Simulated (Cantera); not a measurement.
Charge: 1 mol acetone, 0.21 mol H2O, 6 mol H2, held at 750 K and 3.45 Torr.

Method: chemical equilibrium by Gibbs-energy minimisation in Cantera with the NASA 1993 tables (ideal gas, pure condensed phases). The feed counts by its element totals alone. Equilibrium is a limit: real reactors are often held back by kinetics, nucleation or transport.

```csv
species,before,after
H2,0.879,0.782
CO,0.0705,0.126
H2O,0.0259,0.0414
CO2,0.0127,0.0409
CH4,0.0114,0.00899
"C(graphite), mol",2.06,2.15
```
Gas species are given as mole fractions.

**Question.** What was changed between the two runs?
A) H2 from 6 to 0.87 mol
B) pressure from 3.45 Torr to 458 Torr
C) temperature from 750 K to 1375 K
D) pressure from 3.45 Torr to 10500 Torr

**Answer.** A, H2 from 6 to 0.87 mol
